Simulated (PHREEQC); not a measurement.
PHREEQC input (ion-association model, phreeqc.dat):

```
SOLUTION 1
  temp 25
  units mol/kgw
  pH 7 charge
  Br 0.096
  Na 0.096
  Cl 0.7
  Fe(2) 0.35
END
```

Output (species under 1e-10 mol/kgw left out):

```
Initial solution 1.

-----------------------------Solution composition------------------------------

	Elements           Molality       Moles

	Br                9.600e-02   9.600e-02
	Cl                7.000e-01   7.000e-01
	Fe(2)             3.500e-01   3.500e-01
	Na                9.600e-02   9.600e-02

----------------------------Description of solution----------------------------

                                       pH  =   5.325      Charge balance
                                       pe  =   4.000
    Specific Conductance (µS/cm,  25°C)  = 51719
                        Density (g/cm³)  =   1.04218
                               Volume (L)  =   1.01157
                        Activity of water  =   0.980
                 Ionic strength (mol/kgw)  =   1.061e+00
                       Mass of water (kg)  =   1.000e+00
                 Total alkalinity (eq/kg)  =   2.255e-15
                       Temperature (°C)  =  25.00
                  Electrical balance (eq)  =   5.833e-12
 Percent error, 100*(Cat-|An|)/(Cat+|An|)  =   0.00
                               Iterations  =   6
                                  Total H  = 1.110124e+02
                                  Total O  = 5.550622e+01

----------------------------Distribution of species----------------------------

                                               Log       Log       Log    mole V
   Species          Molality    Activity  Molality  Activity     Gamma  cm³/mol

   H+              6.386e-06   4.735e-06    -5.195    -5.325    -0.130      0.00
   OH-             3.643e-09   2.094e-09    -8.439    -8.679    -0.240     -2.01
   H2O             5.551e+01   9.796e-01     1.744    -0.009     0.000     18.07
Br            9.600e-02
   Br-             9.600e-02   5.267e-02    -1.018    -1.278    -0.261     25.39
Cl            7.000e-01
   Cl-             6.573e-01   3.981e-01    -0.182    -0.400    -0.218     18.97
   FeCl+           4.272e-02   3.421e-02    -1.369    -1.466    -0.096     (0)
Fe(2)         3.500e-01
   Fe+2            3.073e-01   6.224e-02    -0.512    -1.206    -0.693    -20.41
   FeCl+           4.272e-02   3.421e-02    -1.369    -1.466    -0.096     (0)
   FeOH+           6.382e-06   4.072e-06    -5.195    -5.390    -0.195     (0)
Na            9.600e-02
   Na+             9.600e-02   7.056e-02    -1.018    -1.151    -0.134     -0.27

------------------------------Saturation indices-------------------------------

  Phase               SI** log IAP   log K(298 K,   1 atm)

  H2(g)           -18.70    -21.80   -3.10  H2
  H2O(g)           -1.51     -0.01    1.50  H2O
  Halite           -3.12     -1.55    1.57  NaCl
  O2(g)           -45.91    -48.80   -2.89  O2

**For a gas, SI = log10(fugacity). Fugacity = pressure * phi / 1 atm.
  For ideal gases, phi = 1.
```

No solid was allowed to form. The ionic strength is past about 0.7 mol/kgw, beyond the range of this activity model, so the values are rough. Complexes and solids missing from the database can't appear. Rows of some solids may be left out of the saturation table. The pe isn't typed and stays at its default of 4, so the indices of metals, sulfur and redox gases mean little. The printed conductance leaves out ions that have no diffusion coefficient in the database.
